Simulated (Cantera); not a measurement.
A perfectly stirred reactor is fed with 0.909 % C₂H₆, 5.34 % O₂, 93.7 % N₂, at 1.00 bar; it is held at 1173 K, and followed from long to short residence time.

Detailed kinetics in Cantera: GRI-Mech 3.0 (53 species, 325 reactions). The temperature is held fixed by assumption; the heat of reaction is taken as removed at once.

x: mole fraction; the columns are a selection and need not sum to one.

```
τ (s)      x C₂H₆    x O₂   x CH₂CO    x C₂H₄    x H₂O      x CO
-------  --------  ------  --------  --------  -------  --------
0.99      3.82e-6  0.0217         ?   9.34e-6   0.0271  0.000253
0.41      6.79e-6  0.0218         ?   1.40e-5   0.0270  0.000465
0.17      1.21e-5  0.0221         ?   2.04e-5   0.0270  0.000850
0.073     2.16e-5  0.0225         ?   2.95e-5   0.0268   0.00153
0.031     4.26e-5  0.0234         ?   4.77e-5   0.0265   0.00285
0.013    0.000120  0.0260         ?  0.000133   0.0254   0.00609
0.0054   0.000586  0.0336         ?  0.000880   0.0201    0.0101
0.0023    0.00210  0.0433         ?   0.00277   0.0109   0.00594
0.00096   0.00904  0.0534         ?   4.61e-5  2.33e-5   1.61e-7
0.00040   0.00909  0.0534  5.63e-10   5.87e-6  2.22e-6   4.78e-9
0.00017   0.00909  0.0534  1.20e-11   8.13e-7  2.34e-7  1.79e-10
```

Task: What belongs in the gaps?

Result: 
- 0.99, x CH₂CO: 3.83e-6
- 0.41, x CH₂CO: 6.07e-6
- 0.17, x CH₂CO: 9.21e-6
- 0.073, x CH₂CO: 1.35e-5
- 0.031, x CH₂CO: 2.09e-5
- 0.013, x CH₂CO: 4.78e-5
- 0.0054, x CH₂CO: 0.000202
- 0.0023, x CH₂CO: 0.000418
- 0.00096, x CH₂CO: 3.17e-8
